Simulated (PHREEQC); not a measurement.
Part of a PHREEQC output (ion-association model, phreeqc.dat) (species under 1e-09 mol/kgw left out):

```
Initial solution 1.

-----------------------------Solution composition------------------------------

	Elements           Molality       Moles

	K                 9.202e-01   9.202e-01
	S(6)              1.200e-04   1.200e-04

----------------------------Description of solution----------------------------

                                       pH  =  13.740      Charge balance
                                       pe  =   4.000
    Specific Conductance (µS/cm,  25°C)  = 160485
                        Density (g/cm³)  =   1.04130
                               Volume (L)  =   1.00993
                        Activity of water  =   0.969
                 Ionic strength (mol/kgw)  =   9.202e-01
                       Mass of water (kg)  =   1.000e+00
                 Total alkalinity (eq/kg)  =   9.200e-01
                       Temperature (°C)  =  25.00
                  Electrical balance (eq)  =  -4.079e-16
 Percent error, 100*(Cat-|An|)/(Cat+|An|)  =  -0.00
                               Iterations  =  10
                                  Total H  = 1.119324e+02
                                  Total O  = 5.642670e+01

----------------------------Distribution of species----------------------------

                                               Log       Log       Log    mole V
   Species          Molality    Activity  Molality  Activity     Gamma  cm³/mol

   OH-             9.200e-01   5.384e-01    -0.036    -0.269    -0.233     -2.23
   H2O             5.551e+01   9.687e-01     1.744    -0.014     0.000     18.07
K             9.202e-01
   K+              9.202e-01   5.559e-01    -0.036    -0.255    -0.219      9.80
   KSO4-           5.836e-05   3.846e-05    -4.234    -4.415    -0.181     34.98
S(6)          1.200e-04
   SO4-2           6.164e-05   9.845e-06    -4.210    -5.007    -0.797     18.01
   KSO4-           5.836e-05   3.846e-05    -4.234    -4.415    -0.181     34.98

------------------------------Saturation indices-------------------------------

  Phase               SI** log IAP   log K(298 K,   1 atm)

  H2(g)           -35.53    -38.63   -3.10  H2
  H2O(g)           -1.52     -0.01    1.50  H2O
  O2(g)           -12.26    -15.15   -2.89  O2

**For a gas, SI = log10(fugacity). Fugacity = pressure * phi / 1 atm.
  For ideal gases, phi = 1.
```

What share of the S does its main species hold, and what mean charge does dissolved S carry?

SO4-2 holds 51 % of the S; over all its species the charge per S is -1.51.

Precipitation was switched off in this run. The ionic strength is past about 0.7 mol/kgw, beyond the range of this activity model, so the values are rough. Rows of some solids may be left out of the saturation table. The pe isn't typed and stays at its default of 4, so the indices of metals, sulfur and redox gases mean little.
